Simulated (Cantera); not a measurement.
A Cantera script and what it prints.

```python
import numpy as np
import cantera as ct

gas_names = [...]  # 109 gases of nasa_gas.yaml made of C, Cl, H, Si
cond_names = """
    C(gr) C6H6(L) C7H8(L) C8H18(L),n-octa Si(cr) Si(L) SiC(b)
""".split()


# ... load() reads the species with a 1 bar reference pressure and builds the phases ...
atoms = {
    'SiH2Cl2': {'Si': 1, 'H': 2, 'CL': 2},
    'CH4': {'C': 1, 'H': 4},
    'H2': {'H': 2},
}
top_T = {'C(gr)': 4500, 'SiC(b)': 3050}  # K; cautious upper limits of use, not melting points


# ... equilibrate(T, P, feed) seeds the gas with the atoms and calls Mixture.equilibrate('TP', solver="gibbs", rtol=1e-10, max_steps=50000) ...
results = []
P = 11000  # Pa
for T in [1100, 1250, 1400, 1550, 1700, 1850, 2000, 2150, 2300, 2450, 2600]:
    for m in [0.063, 0.23, 0.39, 0.55, 0.71, 0.88, 1, 1.2]:
        feed = {'SiH2Cl2': 1, 'CH4': m, 'H2': 61}  # mol
        mix = equilibrate(T, P, feed)
        results.append((T, P, feed, dict(zip(mix.species_names, mix.species_moles))))

for T, P, feed, n in results:
    print(f"{T:7g} {feed['CH4']:10.4g}  " + (" + ".join(c for c in cond_names if n.get(c, 0) > 1e-12) or "gas only"))
```

It prints:

```
   1100      0.063  Si(cr) + SiC(b)
   1100       0.23  Si(cr) + SiC(b)
   1100       0.39  Si(cr) + SiC(b)
   1100       0.55  Si(cr) + SiC(b)
   1100       0.71  Si(cr) + SiC(b)
   1100       0.88  SiC(b)
   1100          1  SiC(b)
   1100        1.2  SiC(b)
   1250      0.063  Si(cr) + SiC(b)
   1250       0.23  Si(cr) + SiC(b)
   1250       0.39  Si(cr) + SiC(b)
   1250       0.55  Si(cr) + SiC(b)
   1250       0.71  Si(cr) + SiC(b)
   1250       0.88  SiC(b)
   1250          1  SiC(b)
   1250        1.2  C(gr) + SiC(b)
   1400      0.063  Si(cr) + SiC(b)
   1400       0.23  Si(cr) + SiC(b)
   1400       0.39  Si(cr) + SiC(b)
   1400       0.55  Si(cr) + SiC(b)
   1400       0.71  Si(cr) + SiC(b)
   1400       0.88  SiC(b)
   1400          1  SiC(b)
   1400        1.2  C(gr) + SiC(b)
   1550      0.063  Si(cr) + SiC(b)
   1550       0.23  Si(cr) + SiC(b)
   1550       0.39  Si(cr) + SiC(b)
   1550       0.55  Si(cr) + SiC(b)
   1550       0.71  Si(cr) + SiC(b)
   1550       0.88  SiC(b)
   1550          1  SiC(b)
   1550        1.2  C(gr) + SiC(b)
   1700      0.063  Si(L) + SiC(b)
   1700       0.23  Si(L) + SiC(b)
   1700       0.39  Si(L) + SiC(b)
   1700       0.55  Si(L) + SiC(b)
   1700       0.71  Si(L) + SiC(b)
   1700       0.88  SiC(b)
   1700          1  SiC(b)
   1700        1.2  C(gr) + SiC(b)
   1850      0.063  Si(L) + SiC(b)
   1850       0.23  Si(L) + SiC(b)
   1850       0.39  Si(L) + SiC(b)
   1850       0.55  Si(L) + SiC(b)
   1850       0.71  Si(L) + SiC(b)
   1850       0.88  SiC(b)
   1850          1  SiC(b)
   1850        1.2  C(gr) + SiC(b)
   2000      0.063  Si(L) + SiC(b)
   2000       0.23  Si(L) + SiC(b)
   2000       0.39  Si(L) + SiC(b)
   2000       0.55  Si(L) + SiC(b)
   2000       0.71  Si(L) + SiC(b)
   2000       0.88  SiC(b)
   2000          1  SiC(b)
   2000        1.2  C(gr) + SiC(b)
   2150      0.063  Si(L) + SiC(b)
   2150       0.23  Si(L) + SiC(b)
   2150       0.39  Si(L) + SiC(b)
   2150       0.55  Si(L) + SiC(b)
   2150       0.71  SiC(b)
   2150       0.88  SiC(b)
   2150          1  SiC(b)
   2150        1.2  SiC(b)
   2300      0.063  Si(L) + SiC(b)
   2300       0.23  SiC(b)
   2300       0.39  SiC(b)
   2300       0.55  SiC(b)
   2300       0.71  SiC(b)
   2300       0.88  SiC(b)
   2300          1  SiC(b)
   2300        1.2  SiC(b)
   2450      0.063  gas only
   2450       0.23  gas only
   2450       0.39  gas only
   2450       0.55  gas only
   2450       0.71  SiC(b)
   2450       0.88  SiC(b)
   2450          1  SiC(b)
   2450        1.2  SiC(b)
   2600      0.063  gas only
   2600       0.23  gas only
   2600       0.39  gas only
   2600       0.55  gas only
   2600       0.71  gas only
   2600       0.88  gas only
   2600          1  gas only
   2600        1.2  gas only
```

Method: chemical equilibrium by Gibbs-energy minimisation in Cantera with the NASA 1993 tables (ideal gas, pure condensed phases). Mutual solubility and eutectic melting of coexisting phases are not modelled. The tables' values for SiCl3 are old estimates.
